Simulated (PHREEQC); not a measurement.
PHREEQC input (ion-association model, phreeqc.dat):

```
SOLUTION_MASTER_SPECIES
  Tma  Tma+  0  Tma  74.145  # tetramethylammonium, taken as a free cation
SOLUTION_SPECIES
  Tma+ = Tma+
    -log_k 0
    -gamma 4.0 0
SOLUTION 1
  temp 25
  units mol/kgw
  pH 7 charge
  F 0.96162
  Tma 0.00012
  Si 0.16
  Cl 0.032
END
```

Output:

```
Initial solution 1.

-----------------------------Solution composition------------------------------

	Elements           Molality       Moles

	Cl                3.200e-02   3.200e-02
	F                 9.616e-01   9.616e-01
	Si                1.600e-01   1.600e-01
	Tma               1.200e-04   1.200e-04

----------------------------Description of solution----------------------------

                                       pH  =   0.575      Charge balance
                                       pe  =   4.000
    Specific Conductance (µS/cm,  25°C)  = 88105
                        Density (g/cm³)  =   1.01329
                               Volume (L)  =   1.01096
                        Activity of water  =   0.991
                 Ionic strength (mol/kgw)  =   5.065e-01
                       Mass of water (kg)  =   1.000e+00
                 Total alkalinity (eq/kg)  =  -9.935e-01
                       Temperature (°C)  =  25.00
                  Electrical balance (eq)  =  -4.212e-11
 Percent error, 100*(Cat-|An|)/(Cat+|An|)  =  -0.00
                               Iterations  =  10
                                  Total H  = 1.113808e+02
                                  Total O  = 5.551363e+01

----------------------------Distribution of species----------------------------

                                               Log       Log       Log    mole V
   Species          Molality    Activity  Molality  Activity     Gamma  cm³/mol

   H+              3.482e-01   2.660e-01    -0.458    -0.575    -0.117      0.00
   OH-             5.968e-14   3.769e-14   -13.224   -13.424    -0.200     -2.91
   H2O             5.551e+01   9.906e-01     1.744    -0.004     0.000     18.07
Cl            3.200e-02
   Cl-             3.200e-02   2.077e-02    -1.495    -1.683    -0.188     18.69
F             9.616e-01
   SiF6-2          1.581e-01   3.386e-02    -0.801    -1.470    -0.669     45.14
   HF              1.267e-02   1.424e-02    -1.897    -1.847     0.051     12.50
   F-              5.651e-05   3.569e-05    -4.248    -4.447    -0.200     -0.68
   HF2-            2.658e-06   1.950e-06    -5.575    -5.710    -0.135     22.70
H(0)          8.918e-13
   H2              4.459e-13   5.010e-13   -12.351   -12.300     0.051     28.61
O(0)          0.000e+00
   O2              0.000e+00   0.000e+00   -67.839   -67.788     0.051     30.40
Si            1.600e-01
   SiF6-2          1.581e-01   3.386e-02    -0.801    -1.470    -0.669     45.14
   H4SiO4          1.852e-03   2.081e-03    -2.732    -2.682     0.051     52.08
   H3SiO4-         1.777e-12   1.154e-12   -11.750   -11.938    -0.188     28.62
   H2SiO4-2        1.293e-24   2.950e-25   -23.888   -24.530    -0.642     (0)
Tma           1.200e-04
   Tma+            1.200e-04   7.791e-05    -3.921    -4.108    -0.188     (0)

------------------------------Saturation indices-------------------------------

  Phase               SI** log IAP   log K(298 K,   1 atm)

  Chalcedony        0.88     -2.67   -3.55  SiO2
  H2(g)            -9.20    -12.30   -3.10  H2
  H2O(g)           -1.51     -0.00    1.50  H2O
  O2(g)           -64.90    -67.79   -2.89  O2
  Quartz            1.31     -2.67   -3.98  SiO2
  SiO2(a)           0.04     -2.67   -2.71  SiO2

**For a gas, SI = log10(fugacity). Fugacity = pressure * phi / 1 atm.
  For ideal gases, phi = 1.
```

This is a speciation only: nothing precipitates in the calculation. Examples of supersaturated solids here: Quartz (slow to form), Chalcedony (slow to form). Others may be too. Species that the database lacks are ignored. (CH3)4N+ isn't in the database: it is added as a free cation with an ion size of 4 Å. SiF6-2 is the database's only silicon fluoride. Rows of some solids may be left out of the saturation table. The pe isn't typed and stays at its default of 4, so the indices of metals, sulfur and redox gases mean little. The printed conductance leaves out ions that have no diffusion coefficient in the database.
